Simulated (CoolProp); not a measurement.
A single-stage vapour-compression cycle with the fluid: evaporating at 246.15 K (dew point), condensing at 298.15 K (bubble point), superheat 2 K, subcooling 5 K, compressor efficiency 0.65, no pressure losses. The same conditions are run with several fluids, on thermodynamics alone (safety and materials aside).

The numbers come from the reference Helmholtz-energy equation of state of each fluid (trans-2-butene: Lemmon 2005; R21: Platzer 1990; 1-butene: Lemmon 2005; n-perfluorobutane: Gao 2022; R245fa: Akasaka 2015; nitrous oxide: Lemmon 2006) in CoolProp. The equations of Platzer and Polt are older, rougher fits.

```csv
fluid,cooling COP,pressure ratio,discharge temperature (K),refrigerating effect (kJ/kg),volumetric capacity (kJ/m³)
trans-2-butene,2.65,[?],332.9,[?],277
R21,2.68,9.18,380.6,211,211
1-butene,2.63,[?],[?],311,362
n-perfluorobutane,2.09,8.17,298.2,55.2,[?]
R245fa,2.60,11.3,324.7,161,139
nitrous oxide,2.01,[?],370.9,190,7010
```

### Question
Some entries are withheld; supply them.

### Answer

- trans-2-butene, pressure ratio: 7.70
- trans-2-butene, refrigerating effect (kJ/kg): 329
- 1-butene, pressure ratio: 7.11
- 1-butene, discharge temperature (K): 332.2
- n-perfluorobutane, volumetric capacity (kJ/m³): 212
- nitrous oxide, pressure ratio: 3.90

The compression ends wet for: n-perfluorobutane.
